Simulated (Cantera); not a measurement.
Charge: 1 mol acetone, 1 mol O₂, 0.18 mol N₂, equilibrated at 2402 °C and 15.0 Pa.

Cantera equilibrium calculation (NASA polynomials, part measured and part estimated; ideal gas, pure solids and liquids). The feed counts by its element totals alone. Equilibrium is a limit: real reactors are often held back by kinetics, nucleation or transport.

```
species   before    after
-------  -------  -------
N₂        0.0200    0.483
H          0.624    0.336
CO         0.334    0.174
H₂        0.0219  0.00636
N        1.54e-5  7.55e-5
```
Gas species are given as mole fractions.

Q: Name the change that produced these shifts.
A) N₂ from 0.18 to 8.3 mol
B) temperature from 2402 °C to 1527 °C
C) O₂ from 1 to 0.22 mol
D) O₂ from 1 to 0.0095 mol

A: A, N₂ from 0.18 to 8.3 mol
